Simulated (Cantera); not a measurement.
What does this Cantera script print?

```python
import numpy as np
import cantera as ct

gas_names = [...]  # 139 gases of nasa_gas.yaml made of C, H, N, O, Pb
cond_names = """
    C(gr) C6H6(L) C7H8(L) C8H18(L),n-octa H2O(s) H2O(L) Pb(cr) Pb(L) PbO(rd) PbO(yw) PbO(L) PbO2(s)
    Pb3O4(s)
""".split()


# ... load() reads the species with a 1 bar reference pressure and builds the phases ...
atoms = {
    'PbO': {'Pb': 1, 'O': 1},
    'CO': {'C': 1, 'O': 1},
    'N2': {'N': 2},
    'CH4': {'C': 1, 'H': 4},
}
top_T = {'C(gr)': 4500, 'Pb3O4(s)': 820}  # K; cautious upper limits of use, not melting points


# ... equilibrate(T, P, feed) seeds the gas with the atoms and calls Mixture.equilibrate('TP', solver="vcs", rtol=1e-11, max_steps=5000) ...
results = []
feed = {'PbO': 1, 'CO': 0.54, 'N2': 8.6, 'CH4': 0.33}  # mol
T = 873  # K
for P in [10, 100, 1000, 10000, 100000, 1000000]:
    mix = equilibrate(T, P, feed)
    results.append((T, P, feed, dict(zip(mix.species_names, mix.species_moles))))
    x = sorted(zip(gas.X, gas.species_names), reverse=True)
    print(f"T = {T:g} K  P = {P:g} Pa  gas = {mix.phase_moles(0):.4g} mol")
    print("   x: " + "  ".join(f"{s} {v:.3e}" for v, s in x if v > 1e-06))
    print("   condensed (mol): " + ("  ".join(f"{mix.phase(i).name} {mix.phase_moles(i):.4g}"
          for i in range(1, mix.n_phases) if mix.phase_moles(i) > 1e-12) or "none"))
```

Output:

```
T = 873 K  P = 10 Pa  gas = 10.19 mol
   x: N2 8.436e-01  CO2 4.600e-02  H2 4.502e-02  CO 3.934e-02  H2O 1.972e-02  Pb 6.359e-03
   condensed (mol): Pb(L) 0.9352
T = 873 K  P = 100 Pa  gas = 10.14 mol
   x: N2 8.484e-01  CO2 4.626e-02  H2 4.527e-02  CO 3.957e-02  H2O 1.984e-02  Pb 6.359e-04
   condensed (mol): Pb(L) 0.9936
T = 873 K  P = 1000 Pa  gas = 10.13 mol
   x: N2 8.489e-01  CO2 4.629e-02  H2 4.530e-02  CO 3.959e-02  H2O 1.985e-02  Pb 6.359e-05
   condensed (mol): Pb(L) 0.9994
T = 873 K  P = 10000 Pa  gas = 10.13 mol
   x: N2 8.490e-01  CO2 4.629e-02  H2 4.529e-02  CO 3.959e-02  H2O 1.985e-02  Pb 6.359e-06  CH4 3.538e-06  NH3 1.347e-06
   condensed (mol): Pb(L) 0.9999
T = 873 K  P = 100000 Pa  gas = 10.12 mol
   x: N2 8.495e-01  CO2 4.658e-02  H2 4.458e-02  CO 3.903e-02  H2O 1.994e-02  CH4 3.311e-04  NH3 1.316e-05
   condensed (mol): Pb(L) 1
T = 873 K  P = 1e+06 Pa  gas = 9.958 mol
   x: N2 8.636e-01  CO2 5.270e-02  H2 3.024e-02  H2O 2.772e-02  CO 2.155e-02  CH4 4.105e-03  NH3 7.412e-05
   condensed (mol): C(gr) 0.08985  Pb(L) 1
```

Equilibrium computed with Cantera from the NASA thermochemical tables; the gas is ideal and each condensed phase is pure.
